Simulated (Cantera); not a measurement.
## Formation from one mole of O₂

Standard-state values (1 bar) from the NASA 1993 polynomials, evaluated with Cantera. Values are per mole of reaction as written; species without (g) are pure solids or liquids, kept so even where they would boil at 1 bar. The tables hold silica as quartz up to 1696 K and as liquid above; real silica melts near 1996 K as cristobalite.

2 Ti + O₂(g) ⇌ 2 TiO(g)

```json
[
 {"T (K)": "350", "ΔH° (kJ)": "108.0", "ΔS° (J/K)": "198.0", "ΔG° (kJ)": "38.7", "log10 K": "-5.78"},
 {"T (K)": "450", "ΔH° (kJ)": "106.5", "ΔS° (J/K)": "194.2", "ΔG° (kJ)": "19.1", "log10 K": "-2.22"},
 {"T (K)": "550", "ΔH° (kJ)": "104.9", "ΔS° (J/K)": "191.0", "ΔG° (kJ)": "-0.1", "log10 K": "0.01"},
 {"T (K)": "650", "ΔH° (kJ)": "103.3", "ΔS° (J/K)": "188.3", "ΔG° (kJ)": "-19.1", "log10 K": "1.53"},
 {"T (K)": "750", "ΔH° (kJ)": "101.5", "ΔS° (J/K)": "185.7", "ΔG° (kJ)": "-37.8", "log10 K": "2.63"},
 {"T (K)": "850", "ΔH° (kJ)": "99.5", "ΔS° (J/K)": "183.3", "ΔG° (kJ)": "-56.2", "log10 K": "3.46"},
 {"T (K)": "950", "ΔH° (kJ)": "97.3", "ΔS° (J/K)": "180.8", "ΔG° (kJ)": "-74.4", "log10 K": "4.09"},
 {"T (K)": "1050", "ΔH° (kJ)": "94.8", "ΔS° (J/K)": "178.3", "ΔG° (kJ)": "-92.4", "log10 K": "4.60"},
 {"T (K)": "1150", "ΔH° (kJ)": "90.9", "ΔS° (J/K)": "174.8", "ΔG° (kJ)": "-110.1", "log10 K": "5.00"}
]
```

Ti + O₂(g) ⇌ TiO₂

```tsv
T (K)	ΔH° (kJ)	ΔS° (J/K)	ΔG° (kJ)	log10 K
350	-944.6	-185.2	-879.8	131.30
450	-944.0	-183.7	-861.4	99.98
550	-943.2	-182.0	-843.1	80.07
650	-942.2	-180.4	-825.0	66.29
750	-941.3	-179.0	-807.0	56.20
850	-940.4	-177.9	-789.2	48.49
950	-939.5	-177.0	-771.4	42.41
1050	-938.9	-176.3	-753.7	37.50
1150	-938.8	-176.2	-736.1	33.44
```

1.5 Fe + O₂(g) ⇌ 0.5 Fe₃O₄

| T (K) | ΔH° (kJ) | ΔS° (J/K) | ΔG° (kJ) | log10 K |
|---|---|---|---|---|
| 350 | -559.5 | -171.8 | -499.4 | 74.53 |
| 450 | -558.3 | -168.7 | -482.4 | 55.99 |
| 550 | -556.1 | -164.3 | -465.7 | 44.23 |
| 650 | -553.0 | -159.2 | -449.6 | 36.13 |
| 750 | -549.6 | -154.3 | -433.9 | 30.22 |
| 850 | -546.7 | -150.7 | -418.7 | 25.73 |
| 950 | -545.4 | -149.2 | -403.7 | 22.20 |
| 1050 | -547.5 | -151.3 | -388.7 | 19.34 |
| 1150 | -548.5 | -152.2 | -373.5 | 16.96 |

Si + O₂(g) ⇌ SiO₂

```json
[
 {"T (K)": "350", "ΔH° (kJ)": "-911.0", "ΔS° (J/K)": "-183.0", "ΔG° (kJ)": "-847.0", "log10 K": "126.40", "condensed phases": "Si(s), SiO₂(α-quartz)"},
 {"T (K)": "450", "ΔH° (kJ)": "-910.9", "ΔS° (J/K)": "-182.8", "ΔG° (kJ)": "-828.7", "log10 K": "96.19", "condensed phases": "Si(s), SiO₂(α-quartz)"},
 {"T (K)": "550", "ΔH° (kJ)": "-910.4", "ΔS° (J/K)": "-181.8", "ΔG° (kJ)": "-810.4", "log10 K": "76.97", "condensed phases": "Si(s), SiO₂(α-quartz)"},
 {"T (K)": "650", "ΔH° (kJ)": "-909.6", "ΔS° (J/K)": "-180.5", "ΔG° (kJ)": "-792.3", "log10 K": "63.67", "condensed phases": "Si(s), SiO₂(α-quartz)"},
 {"T (K)": "750", "ΔH° (kJ)": "-908.6", "ΔS° (J/K)": "-179.0", "ΔG° (kJ)": "-774.3", "log10 K": "53.93", "condensed phases": "Si(s), SiO₂(α-quartz)"},
 {"T (K)": "850", "ΔH° (kJ)": "-906.4", "ΔS° (J/K)": "-176.3", "ΔG° (kJ)": "-756.5", "log10 K": "46.49", "condensed phases": "Si(s), SiO₂(β-quartz)"},
 {"T (K)": "950", "ΔH° (kJ)": "-905.7", "ΔS° (J/K)": "-175.5", "ΔG° (kJ)": "-738.9", "log10 K": "40.63", "condensed phases": "Si(s), SiO₂(β-quartz)"},
 {"T (K)": "1050", "ΔH° (kJ)": "-904.9", "ΔS° (J/K)": "-174.8", "ΔG° (kJ)": "-721.4", "log10 K": "35.89", "condensed phases": "Si(s), SiO₂(β-quartz)"},
 {"T (K)": "1150", "ΔH° (kJ)": "-904.2", "ΔS° (J/K)": "-174.1", "ΔG° (kJ)": "-704.0", "log10 K": "31.98", "condensed phases": "Si(s), SiO₂(β-quartz)"}
]
```
